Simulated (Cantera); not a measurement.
What does this Cantera script print?

```python
import numpy as np
import cantera as ct

gas = ct.Solution("gri30.yaml")
gas.TPX = 1500, 56000, {'C2H6': 0.012, 'O2': 0.003, 'N2': 1}
inlet = ct.Reservoir(gas, clone=True)

reactor = ct.IdealGasConstPressureReactor(gas, energy="off", clone=False)
exhaust = ct.Reservoir(gas, clone=True)
tau = [0.53, 0.21, 0.087, 0.035, 0.014, 0.0057, 0.0023, 0.00094, 0.00038, 0.00015][0]
for a, b in ((inlet, reactor), (reactor, exhaust)):
    ct.MassFlowController(a, b, mdot=lambda t: reactor.mass / tau)
net = ct.ReactorNet([reactor])
show = ['C2H6', 'O2', 'C2H', 'H2', 'CH2', 'NO', 'H2O2']

rows = []
print(f"{'tau/s':>10s}{'T/K':>9s}" + "".join(f"{s:>11s}" for s in show))
for tau in [0.53, 0.21, 0.087, 0.035, 0.014, 0.0057, 0.0023, 0.00094, 0.00038, 0.00015]:
    net.initial_time = 0.0
    net.advance(30 * tau)
    before = gas.X
    net.advance(40 * tau)
    drift = np.max(np.abs(gas.X - before) / (gas.X + 1e-9))
    rows.append([gas.T, *gas[show].X, drift])
    print(f"{tau:10.3e}{gas.T:9.1f}" + "".join(f"{x:11.3e}" for x in gas[show].X))
```

It prints:

```
     tau/s      T/K       C2H6         O2        C2H         H2        CH2         NO       H2O2
 5.300e-01   1500.0  2.978e-05  1.101e-04  1.301e-08  1.776e-02  3.878e-08  8.389e-09  5.411e-11
 2.100e-01   1500.0  5.511e-05  1.824e-04  1.860e-08  1.775e-02  7.879e-08  1.327e-08  1.017e-10
 8.700e-02   1500.0  9.974e-05  2.913e-04  2.548e-08  1.762e-02  1.528e-07  1.967e-08  1.874e-10
 3.500e-02   1500.0  1.890e-04  4.673e-04  3.363e-08  1.722e-02  2.914e-07  2.705e-08  3.614e-10
 1.400e-02   1500.0  3.736e-04  7.347e-04  4.144e-08  1.636e-02  5.185e-07  3.254e-08  7.219e-10
 5.700e-03   1500.0  7.585e-04  1.102e-03  4.613e-08  1.482e-02  8.196e-07  3.280e-08  1.423e-09
 2.300e-03   1500.0  1.596e-03  1.583e-03  4.380e-08  1.230e-02  1.103e-06  2.631e-08  2.588e-09
 9.400e-04   1500.0  3.287e-03  2.134e-03  3.121e-08  8.882e-03  1.158e-06  1.538e-08  3.659e-09
 3.800e-04   1500.0  6.092e-03  2.608e-03  1.355e-08  5.112e-03  9.675e-07  6.357e-09  3.281e-09
 1.500e-04   1500.0  9.043e-03  2.850e-03  2.930e-09  2.155e-03  7.047e-07  2.085e-09  1.761e-09
```

Model: GRI-Mech 3.0 (53 species, 325 reactions), integrated in Cantera. GRI-Mech 3.0 stops at C3 and has no aromatics, soot or wall deposition, so with more carbon than oxygen in the feed, carbon stays in small species such as C2H2 where larger ones or solid carbon would form.
